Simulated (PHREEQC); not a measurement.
Part of a PHREEQC output (ion-association model, phreeqc.dat) (species under 1e-09 mol/kgw left out):

```
Initial solution 1.

-----------------------------Solution composition------------------------------

	Elements           Molality       Moles

	C(4)              6.100e-03   6.100e-03
	K                 1.100e-01   1.100e-01
	Na                6.100e-03   6.100e-03

----------------------------Description of solution----------------------------

                                       pH  =  12.630      Charge balance
                                       pe  =   4.000
    Specific Conductance (µS/cm,  33°C)  = 28875
                        Density (g/cm³)  =   1.00058
                               Volume (L)  =   1.00599
                        Activity of water  =   0.996
                 Ionic strength (mol/kgw)  =   1.215e-01
                       Mass of water (kg)  =   1.000e+00
                 Total alkalinity (eq/kg)  =   1.161e-01
                       Total CO2 (mol/kg)  =   6.100e-03
                       Temperature (°C)  =  33.00
                  Electrical balance (eq)  =  -5.412e-16
 Percent error, 100*(Cat-|An|)/(Cat+|An|)  =  -0.00
                               Iterations  =  10
                                  Total H  = 1.111164e+02
                                  Total O  = 5.562843e+01

----------------------------Distribution of species----------------------------

                                               Log       Log       Log    mole V
   Species          Molality    Activity  Molality  Activity     Gamma  cm³/mol

   OH-             1.039e-01   7.728e-02    -0.983    -1.112    -0.129     -3.43
   H2O             5.551e+01   9.962e-01     1.744    -0.002     0.000     18.11
C(4)          6.100e-03
   CO3-2           5.758e-03   2.066e-03    -2.240    -2.685    -0.445     -3.60
   NaCO3-          3.304e-04   2.536e-04    -3.481    -3.596    -0.115      0.45
   HCO3-           1.155e-05   8.937e-06    -4.938    -5.049    -0.111     25.75
   NaHCO3          2.081e-08   2.140e-08    -7.682    -7.670     0.012      1.80
K             1.100e-01
   K+              1.100e-01   8.215e-02    -0.959    -1.085    -0.127      9.50
Na            6.100e-03
   Na+             5.770e-03   4.450e-03    -2.239    -2.352    -0.113     -0.69
   NaCO3-          3.304e-04   2.536e-04    -3.481    -3.596    -0.115      0.45
   NaHCO3          2.081e-08   2.140e-08    -7.682    -7.670     0.012      1.80

------------------------------Saturation indices-------------------------------

  Phase               SI** log IAP   log K(306 K,   1 atm)

  CO2(g)           -9.80    -11.36   -1.56  CO2
  H2(g)           -33.33    -36.44   -3.12  H2
  H2O(g)           -1.31     -0.00    1.30  H2O
  O2(g)           -14.04    -16.98   -2.95  O2

**For a gas, SI = log10(fugacity). Fugacity = pressure * phi / 1 atm.
  For ideal gases, phi = 1.
```

**Question.** What share of the C does its main species hold, and what mean charge does dissolved C carry?

**Answer.** CO3-2 holds 94 % of the C; over all its species the charge per C is -1.94.

No solid was allowed to form. Rows of some solids may be left out of the saturation table. The pe isn't typed and stays at its default of 4, so the indices of metals, sulfur and redox gases mean little. Solids whose constants lack an enthalpy keep their 25 °C log K in the table.
